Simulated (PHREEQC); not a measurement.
Predominance of Mn at 25 °C: total Mn 3e-05 mol/kgw, in an inert sodium salt; pH is set by adding NaOH or an inert acid, and the ionic strength runs from 0.0012 to 0.53 mol/kgw over the map. No CO2 enters from the air. The second axis is log10 of total C(4) in mol/kgw; Mn is present as Mn(2), closed to oxygen. The run lets Rhodochrosite, Pyrochroite precipitate or redissolve, and no other solid.  Each point names the form that holds most of the Mn.

All values are PHREEQC results (ion-association model, wateq4f.dat), not measurements.

```
log total C(4) | pH from 4 to 13 in steps of 0.75
    -1 | aaadbbbbbbbcc
  -1.5 | aaaabbbbbbbcc
    -2 | aaaabbbbbbbcc
  -2.5 | aaaabbbbbbbcc
    -3 | aaaaabbbbbbcc
  -3.5 | aaaaabbbbbccc
    -4 | aaaaaabbbbccc
  -4.5 | aaaaaaabbcccc
    -5 | aaaaaaaaacccc
  -5.5 | aaaaaaaaacccc
    -6 | aaaaaaaaacccc
  -6.5 | aaaaaaaaacccc
    -7 | aaaaaaaaacccc
```

Key: a = Mn+2, b = Rhodochrosite (solid), c = Pyrochroite (solid), d = MnHCO3+.

Phases and species missing from the database can't appear, and slow reactions may keep a real system off this map.
